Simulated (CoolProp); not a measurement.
The fluid at 314.1 K and 0.0146 MPa is compressed adiabatically to 0.0523 MPa with isentropic efficiency 0.85. The same conditions are run with several fluids, on thermodynamics alone (safety and materials aside).

The numbers come from the reference Helmholtz-energy equation of state of each fluid (methanol: de Reuck 1993; R236EA: Rui 2013; hydrogen sulfide: Lemmon 2006; R1234ze(E): Thol 2016; CH3F (R41): Lemmon 2006) in CoolProp.

Question: Rank methanol, R236EA, hydrogen sulfide, R1234ze(E), CH3F (R41) by work (kJ/kg), highest first.

Answer: methanol (136), hydrogen sulfide (134), CH3F (R41) (132), R1234ze(E) (36.0), R236EA (26.7)

```
fluid             final temperature (K)  final density (kg/m³)
----------------  ---------------------  ---------------------
methanol                          403.3                  0.503
R236EA                            344.4                   2.81
hydrogen sulfide                  444.2                  0.483
R1234ze(E)                        353.3                   2.04
CH3F (R41)                        421.2                  0.509
```
